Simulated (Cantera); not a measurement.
Input (Python, Cantera):

```python
import numpy as np
import cantera as ct

gas = ct.Solution("gri30.yaml")
gas.TPX = 375, 840000, {'C2H4': 1, 'O2': 3.16, 'N2': 11.9}
flame = ct.FreeFlame(gas, width=0.009)
flame.set_refine_criteria(ratio=3, slope=0.08, curve=0.16)
flame.transport_model = "mixture-averaged"
flame.solve(loglevel=0, auto=True)
z, T = flame.grid, flame.T
thick = (T[-1] - T[0]) / np.gradient(T, z).max()
show = ['C2H4', 'O2', 'CH4', 'NO2', 'NO', 'CO']
print(f"laminar burning velocity  {flame.velocity[0] * 100:.3f} cm/s")
print(f"burnt temperature         {T[-1]:.1f} K")
print(f"thermal thickness         {thick * 1e3:.4f} mm")
print(f"grid points               {len(z)}")
z0 = z[flame.heat_release_rate.argmax()]
print(f"{'z/mm':>9s}{'T/K':>9s}{'u/(m/s)':>9s}" + "".join(f"{s:>11s}" for s in show))
rows = []
for k in (-3, -2, -1.5, -1, -0.5, -0.25, 0, 0.25, 0.5, 1, 2, 4, 8):
    zz = z0 + k * thick
    rows.append([k * thick, np.interp(zz, z, T), np.interp(zz, z, flame.velocity),
                 *(np.interp(zz, z, flame.X[gas.species_index(s)]) for s in show)])
    print(f"{rows[-1][0] * 1e3:9.3f}{rows[-1][1]:9.1f}{rows[-1][2]:9.3f}" + "".join(f"{x:11.3e}" for x in rows[-1][3:]))
```

Result:

```
laminar burning velocity  67.941 cm/s
burnt temperature         2444.5 K
thermal thickness         0.0424 mm
grid points               153
     z/mm      T/K  u/(m/s)       C2H4         O2        CH4        NO2         NO         CO
   -0.127    375.1    0.680  6.225e-02  1.967e-01  1.343e-07  9.267e-11  1.927e-11  2.907e-06
   -0.085    376.4    0.683  6.219e-02  1.965e-01  1.774e-06  1.695e-09  2.817e-10  4.297e-05
   -0.064    379.8    0.689  6.210e-02  1.961e-01  6.144e-06  6.889e-09  1.079e-09  1.576e-04
   -0.042    408.4    0.743  6.149e-02  1.938e-01  4.061e-05  6.277e-08  1.020e-08  1.177e-03
   -0.021    734.1    1.355  5.139e-02  1.675e-01  4.230e-04  7.303e-07  4.889e-07  1.507e-02
   -0.011   1194.3    2.233  3.111e-02  1.267e-01  9.882e-04  4.969e-07  2.777e-06  3.816e-02
    0.000   1654.5    3.129  8.532e-03  8.132e-02  1.023e-03  8.024e-08  7.049e-06  6.210e-02
    0.011   1908.7    3.614  7.539e-04  5.284e-02  3.023e-04  2.790e-08  1.374e-05  6.587e-02
    0.021   2020.9    3.807  2.601e-05  3.955e-02  3.540e-05  3.358e-08  2.108e-05  5.584e-02
    0.042   2138.4    3.989  2.194e-08  2.948e-02  2.395e-07  4.543e-08  3.221e-05  3.915e-02
    0.085   2255.5    4.172  3.667e-13  2.294e-02  5.360e-11  6.018e-08  4.801e-05  2.678e-02
    0.169   2347.1    4.315  3.104e-19  1.853e-02  1.037e-14  7.822e-08  7.118e-05  1.901e-02
    0.339   2406.5    4.407  1.036e-23  1.550e-02  3.691e-16  9.330e-08  1.051e-04  1.352e-02
```

Model: GRI-Mech 3.0 (53 species, 325 reactions), integrated in Cantera. GRI-Mech 3.0 was tuned for natural gas; its chemistry of ethylene as a main component is partial and can be far from experiment. Burning velocities carry a grid error of a few per cent, more on coarse grids.
